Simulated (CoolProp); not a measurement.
A single-stage vapour-compression cycle with CF3OCH3 (HFE-143m): evaporating at 306.15 K (dew point), condensing at 351.15 K (bubble point), superheat 8 K, subcooling 5 K, compressor efficiency 0.9, no pressure losses. Each further row changes one setting.

The numbers come from the reference Helmholtz-energy equation of state, Akasaka 2012 in CoolProp.

```
case                              cooling COP  pressure ratio  discharge temperature (K)  refrigerating effect (kJ/kg)  volumetric capacity (kJ/m³)
--------------------------------  -----------  --------------  -------------------------  ----------------------------  ---------------------------
as stated                                4.51            2.95                      361.0                           115                         3790
evaporating temperature 311.15 K         5.32            2.57                      360.8                           118                         4470
condensing temperature 346.15 K          5.35            2.65                      355.7                           124                         4080
subcooling 10 K                          4.86            2.95                      361.0                           124                         4090
superheat 18 K                           4.63            2.95                      369.9                           126                         3940
compressor efficiency 0.8                4.01            2.95                      363.1                           115                         3790
```
